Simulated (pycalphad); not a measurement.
Computed with pycalphad from the COST 507 light-alloy database (1999), at 1 atm. The database dates from 1999; later assessments differ in places, in temperatures and in the compounds included. Phase fractions are per mole of atoms.

Question: Give the equilibrium state of Al-12.58N (wt.%) at 2300 K.

Answer: LIQUID, fraction 0.568, with 0.07 N wt.%; ALN, fraction 0.432, with 34.2 N wt.%.

Question: Give the equilibrium state of Al-12.58N (wt.%) at 820 K.

Answer: 
```
T = 820.00 K, P = 101325 Pa, N = 1 mol of atoms
G = -92821 J/mol, H = -56115 J/mol, S = 44.76 J/(mol K)  (SER reference)
chemical potentials (J/mol): Al -31281, N -314875
phase             fraction      x(Al)       x(N)
FCC_A1              0.5660     1.0000      1e-14
ALN                 0.4340     0.5000     0.5000
```

Database names, with the compositions (at.%) that they take in these runs: ALN: Al 50 N 50. FCC_A1 is fcc.
